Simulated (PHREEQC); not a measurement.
Predominance of Mn at 25 °C: total Mn 1e-05 mol/kgw, in an inert sodium salt; pH is set by adding NaOH or an inert acid, and the ionic strength runs from 0.010 to 0.15 mol/kgw over the map. No CO2 enters from the air. The second axis is pe, inside the stability field of water, with full redox equilibrium. Solids allowed: Pyrochroite, Pyrolusite, Manganite, Hausmannite, Bixbyite. Others were left out.  Each point names the form that holds most of the Mn.

Equilibrium calculation in PHREEQC: ion-association model, wateq4f.dat.

**Question.** Which form predominates at each of these points? (1) pH 3, pe 3.5 (Eh 0.21 V); (2) pH 10, pe 8 (Eh 0.47 V); (3) pH 13, pe -8.5 (Eh -0.50 V); (4) pH 11, pe 0.5 (Eh 0.03 V); (5) pH 1, pe 17 (Eh 1.01 V); (6) pH 11, pe 8 (Eh 0.47 V).

**Answer.** (1) Mn+2; (2) Pyrolusite (solid); (3) Pyrochroite (solid); (4) Hausmannite (solid); (5) Mn+2; (6) Pyrolusite (solid).

Phases and species missing from the database can't appear, and slow reactions may keep a real system off this map.
